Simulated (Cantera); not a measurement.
Adiabatic ignition

An adiabatic, constant-pressure homogeneous reactor starts with 4.68 % C₂H₄, 23.8 % O₂, 71.6 % N₂, at 1423 K and 40000 Pa.

Detailed kinetics in Cantera: GRI-Mech 3.0 (53 species, 325 reactions). GRI-Mech 3.0 was tuned for natural gas; its chemistry of ethylene as a main component is partial and can be far from experiment.

```csv
t (s),T (K),x C₂H₄,x O₂,x CH₂O,x N₂O,x H₂O,x C₂H₆,x H
3.00e-6,1423,0.0468,0.238,7.48e-11,<1e-12,3.83e-11,<1e-12,2.03e-10
8.42e-6,1423,0.0468,0.238,5.72e-10,<1e-12,6.89e-10,<1e-12,8.52e-10
2.36e-5,1423,0.0468,0.238,1.25e-8,<1e-12,2.03e-8,<1e-12,1.17e-8
6.62e-5,1423,0.0467,0.238,1.13e-5,1.76e-11,1.89e-5,1.09e-8,9.43e-6
0.000186,2227,<1e-12,0.0995,1.85e-11,1.11e-7,0.0628,<1e-12,0.0165
0.000521,2383,<1e-12,0.0986,1.56e-11,1.62e-7,0.0679,<1e-12,0.0104
0.00146,2553,<1e-12,0.0977,1.34e-11,3.42e-7,0.0743,<1e-12,0.00509
0.00410,2601,<1e-12,0.0957,1.33e-11,4.61e-7,0.0765,<1e-12,0.00383
0.0115,2595,<1e-12,0.0926,1.30e-11,5.03e-7,0.0769,<1e-12,0.00368
0.0323,2591,<1e-12,0.0906,1.29e-11,5.41e-7,0.0771,<1e-12,0.00360
0.0906,2591,<1e-12,0.0905,1.29e-11,5.44e-7,0.0772,<1e-12,0.00360
0.254,2591,<1e-12,0.0905,1.29e-11,5.44e-7,0.0772,<1e-12,0.00360
0.713,2591,<1e-12,0.0905,1.29e-11,5.44e-7,0.0772,<1e-12,0.00360
2.00,2591,<1e-12,0.0905,1.29e-11,5.44e-7,0.0772,<1e-12,0.00360
```
x: mole fraction; the columns are a selection and need not sum to one.

The time of steepest temperature rise comes out as 0.116 ms. The temperature at 2.00 s is 2591 K and the equilibrium temperature is 2591 K. The x(C₂H₄) at 2.00 s comes out as <1e-12 (gas-phase equilibrium <1e-12) and the x(O₂) at 2.00 s comes out as 0.0905 (gas-phase equilibrium 0.0905). The x(CH₂O) at 2.00 s is 1.29e-11 (gas-phase equilibrium 1.29e-11).
